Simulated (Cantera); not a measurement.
What does this Cantera script print?

```python
import numpy as np
import cantera as ct

gas_names = """
    C CF CF2 CF3 CF4 CH CHF3 CH2 CH2F2 CH3 CH3F CH4 C2 C2F2 C2F4 C2H C2HF C2H2,acetylene C2H2,vinylidene
    C2H3,vinyl C2H4 C2H5 C2H6 C3 C3H3,propargyl C3H4,allene C3H4,propyne C3H4,cyclo- C3H5,allyl
    C3H6,propylene C3H6,cyclo- C3H7,n-propyl C3H7,i-propyl C3H8 C4 C4H2 C4H4,1,3-cyclo- C4H6,butadiene
    C4H6,2-butyne C4H6,cyclo- C4H8,1-butene C4H8,cis2-buten C4H8,tr2-butene C4H8,isobutene C4H8,cyclo-
    C4H9,n-butyl C4H9,i-butyl C4H9,s-butyl C4H9,t-butyl C4H10,isobutane C4H10,n-butane C5 C5H6,1,3cyclo-
    C5H8,cyclo- C5H10,1-pentene C5H10,cyclo- C5H11,pentyl C5H11,t-pentyl C5H12,n-pentane C5H12,i-pentane
    CH3C(CH3)2CH3 C6H2 C6H5,phenyl C6H6 C6H10,cyclo- C6H12,1-hexene C6H12,cyclo- C6H13,n-hexyl
    C7H7,benzyl C7H8 C7H14,1-heptene C7H15,n-heptyl C7H16,n-heptane C8H8,styrene C8H10,ethylbenz
    C8H16,1-octene C8H17,n-octyl C8H18,isooctane C8H18,n-octane C9H19,n-nonyl C10H8,naphthale
    C10H21,n-decyl C12H9,o-bipheny C12H10,bipheny F F2 H HF H2 H2F2 H3F3 H4F4 H5F5 H6F6 H7F7
""".split()
cond_names = """
    C(gr) C6H6(L) C7H8(L) C8H18(L),n-octa
""".split()


def load(file, names, dense=False):
    # The tables refer to 1 bar. Condensed volumes are neglected.
    table = {s.name: s for s in ct.Species.list_from_file(file)}
    out = []
    for n in names:
        d = dict(table[n].input_data)
        d["thermo"] = dict(d["thermo"], **{"reference-pressure": 1e5})
        if dense:
            d["equation-of-state"] = {"model": "constant-volume", "density": "1e6 g/cm^3"}
        out.append(ct.Species.from_dict(d))
    return out


gas = ct.Solution(thermo="ideal-gas", species=load("nasa_gas.yaml", gas_names))
cond = {s.name: ct.Solution(thermo="fixed-stoichiometry", species=[s], name=s.name)
        for s in load("nasa_condensed.yaml", cond_names, dense=True)}
atoms = {
    'c-C4F8': {'C': 4, 'F': 8},
    'H2': {'H': 2},
}
top_T = {'C(gr)': 4500}  # K; cautious upper limits of use, not melting points


def equilibrate(T, P, feed):
    n = {}
    for name, mol in feed.items():
        for a, k in atoms[name].items():
            n[a] = n.get(a, 0.0) + k * mol
    gas.TPX = T, P, n
    mass = sum(n.values()) * gas.mean_molecular_weight
    gas.equilibrate("TP")
    valid = [c for c in cond.values() if c.min_temp <= T <= top_T.get(c.name, c.max_temp)]
    mix = ct.Mixture([(gas, mass / gas.mean_molecular_weight)] + [(c, 0.0) for c in valid])
    mix.T, mix.P = T, P
    mix.equilibrate("TP", solver="vcs", rtol=1e-11, max_steps=5000)
    return mix


results = []
feed = {'c-C4F8': 1, 'H2': 0.52}  # mol
T = 3198.15  # K
P = 20000  # Pa
mix = equilibrate(T, P, feed)
results.append((T, P, feed, dict(zip(mix.species_names, mix.species_moles))))
print(gas.report(threshold=0.0001))
for i in range(1, mix.n_phases):
    print(f"{mix.phase(i).name:16s} {mix.phase_moles(i):12.5e} mol")
```

It prints:

```
       temperature   3198.2 K
          pressure   20000 Pa
           density   0.01923 kg/m^3
  mean mol. weight   25.567 kg/kmol
   phase of matter   gas

                          1 kg             1 kmol
                     ---------------   ---------------
          enthalpy        3.9321e+06        1.0053e+08  J
   internal energy        2.8921e+06        7.3941e+07  J
           entropy             10727        2.7425e+05  J/K
    Gibbs function       -3.0374e+07       -7.7657e+08  J
 heat capacity c_p            1234.2             31555  J/K
 heat capacity c_v            909.02             23241  J/K

                      mass frac. Y      mole frac. X     chem. pot. / RT
                     ---------------   ---------------   ---------------
                 C        0.00069699         0.0014836           -3.8586
                CF           0.11872          0.097882           -25.955
               CF2           0.31395           0.16051           -48.051
               CF3          0.003026         0.0011211           -70.148
               CF4        0.00070728        0.00020548           -92.244
                C2         0.0011172          0.001189           -7.7172
              C2F2        0.00037049        0.00015273            -51.91
                C3          0.015861          0.011254           -11.576
                C5        0.00084949        0.00036164           -19.293
                 F           0.42839            0.5765           -22.096
                 H        3.4388e-05        0.00087221           -17.918
                HF            0.1161           0.14836           -40.014
     [  +83 minor]        0.00018467        0.00011243

C(gr)             1.91139e+00 mol
```

These are equilibrium values from Cantera (NASA tables, ideal gas, pure condensed phases), not measurements of a reactor. The feed counts by its element totals alone. Gases not in the tables: C2F6 and larger saturated fluorocarbons.
